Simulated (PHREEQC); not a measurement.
Part of a PHREEQC output (ion-association model, wateq4f.dat) (species under 1e-09 mol/kgw left out):

```
Initial solution 1.

-----------------------------Solution composition------------------------------

	Elements           Molality       Moles

	As(3)             2.400e-04   2.400e-04
	Cl                7.500e-04   7.500e-04
	Na                6.340e-03   6.340e-03
	S(-2)             3.050e-03   3.050e-03

----------------------------Description of solution----------------------------

                                       pH  =  11.324      Charge balance
                                       pe  =   4.000
                        Activity of water  =   1.000
                 Ionic strength (mol/kgw)  =   6.433e-03
                       Mass of water (kg)  =   1.000e+00
                 Total alkalinity (eq/kg)  =   5.590e-03
                       Temperature (°C)  =  25.00
                  Electrical balance (eq)  =  -2.512e-13
 Percent error, 100*(Cat-|An|)/(Cat+|An|)  =  -0.00
                               Iterations  =  10
                                  Total H  = 1.110181e+02
                                  Total O  = 5.550914e+01

----------------------------Distribution of species----------------------------

                                               Log       Log       Log    mole V
   Species          Molality    Activity  Molality  Activity     Gamma  cm³/mol

   OH-             2.300e-03   2.110e-03    -2.638    -2.676    -0.037     (0)
   H2O             5.551e+01   9.998e-01     1.744    -0.000     0.000     18.07
As(3)         2.400e-04
   H2AsO3-         1.926e-04   1.769e-04    -3.715    -3.752    -0.037     (0)
   AsS(OH)(HS)-    4.608e-05   4.240e-05    -4.336    -4.373    -0.036     (0)
   H3AsO3          1.184e-06   1.186e-06    -5.927    -5.926     0.001     (0)
   HAsO3-2         1.045e-07   7.443e-08    -6.981    -7.128    -0.148     (0)
Cl            7.500e-04
   Cl-             7.500e-04   6.882e-04    -3.125    -3.162    -0.037     (0)
Na            6.340e-03
   Na+             6.340e-03   5.829e-03    -2.198    -2.234    -0.037     (0)
S(-2)         3.050e-03
   HS-             2.864e-03   2.628e-03    -2.543    -2.580    -0.037     (0)
   S-2             9.334e-05   6.691e-05    -4.030    -4.175    -0.145     (0)
   AsS(OH)(HS)-    4.608e-05   4.240e-05    -4.336    -4.373    -0.036     (0)
   H2S             1.088e-07   1.090e-07    -6.963    -6.963     0.001     (0)

------------------------------Saturation indices-------------------------------

  Phase               SI** log IAP   log K(298 K,   1 atm)

  Arsenolite      -10.47    -11.85   -1.38  As2O3
  As2S3(am)        -8.66    -53.56  -44.90  As2S3
  As_native       -39.37    -51.90  -12.53  As
  Claudetite      -10.51    -11.85   -1.34  As2O3
  H2(g)           -30.65    -33.80   -3.15  H2
  H2O(g)           -1.51     -0.00    1.51  H2O
  H2S(g)           -5.97     -6.96   -1.00  H2S
  Halite           -6.98     -5.40    1.58  NaCl
  O2(g)           -21.89    -24.78   -2.89  O2
  Orpiment         -7.26    -53.56  -46.30  As2S3
  Realgar         -15.21    -35.15  -19.94  AsS
  Sulfur           18.85      3.83  -15.03  S

**For a gas, SI = log10(fugacity). Fugacity = pressure * phi / 1 atm.
  For ideal gases, phi = 1.
```

Problem. What share of the As does its main species hold, and what mean charge does dissolved As carry?

Solution. H2AsO3- holds 80 % of the As; over all its species the charge per As is -1.00.

No solid was allowed to form. The polysulfide entries of wateq4f.dat were taken out for this run. Rows of some solids may be left out of the saturation table. The pe isn't typed and stays at its default of 4, so the indices of metals, sulfur and redox gases mean little.
